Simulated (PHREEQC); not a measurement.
Consider water at 25 °C with 0.0024 mol SrCl2 and 0.0024 mol Na2SO4 per kg of water. Closed to the air; pH follows from the charge balance.

Equilibrium calculation in PHREEQC: ion-association model, phreeqc.dat.

Each row changes one thing in this solution. No solid was allowed to form.

```csv
case,pH,ionic strength (mol/kgw),Sr+2 (mol/kgw)
as made,7.02,0.0130,0.00207
0.00019 mol/kgw CO2 added,5.07,0.0130,0.00207
Na2SO4 left out,6.99,0.00720,0.00240
SrCl2 replaced by Sr(OH)2 at the same molality,11.62,?,0.00204
temperature from 25 to 45 °C,6.73,0.0128,?
```

### Question
Complete the blanks.

### Answer

- SrCl2 replaced by Sr(OH)2 at the same molality, ionic strength (mol/kgw): 0.0129
- temperature from 25 to 45 °C, Sr+2 (mol/kgw): 0.00201

Complexes and solids missing from the database can't appear. Some of these states are supersaturated (in Celestite, for instance). At this temperature some constants are extrapolated from 25 °C, and those without enthalpy data are left unchanged.
